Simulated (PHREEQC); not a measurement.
0.31 mol of Quartz (SiO2) reacts with 1 kg of water holding 1.7 mmol/kgw KCl at 80 °C by the database's rate law, with 57 m² per mol, salt factor 1. Oxygen is held at 0.21 atm. CO2 is held at log p = -1.5 (atm). The run lets Sylvite precipitate or redissolve, and no other solid.

Computed with PHREEQC (ion-association model, phreeqc.dat).

Q: Predict dissolved Si (mol/kgw), SI of Quartz at time (s) = 1580000, 6310000, 1.58e7, 2.51e8.

A: 
| time (s) | dissolved Si (mol/kgw) | SI of Quartz |
|---|---|---|
| 1580000 | 0.000138 | -0.56 |
| 6310000 | 0.000364 | -0.14 |
| 1.58e7 | 0.000484 | -0.02 |
| 2.51e8 | 0.000505 | 0.00 |

At this temperature some constants are extrapolated from 25 °C, and those without enthalpy data are left unchanged.
